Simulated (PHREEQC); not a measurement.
Make-up at 25 °C: 0.0073 mol CuSO4, 0.0029 mol HBF4 and 0.0047 mol Na2SO4 per kg of water. Closed to the air; pH follows from the charge balance.

Computed with PHREEQC (ion-association model, wateq4f.dat).

### Question
Give the saturation index SI = log(IAP/K) of Chalcanthite (CuSO4:5H2O), Mirabilite (Na2SO4:10H2O), before anything precipitates. Which could form?

### Answer
Chalcanthite -2.31; Mirabilite -5.47. All of them are undersaturated. (pH 2.71.)

Real BF4- forms and hydrolyses slowly; the run takes it at equilibrium.

A positive SI says that a solid can form, not how fast.
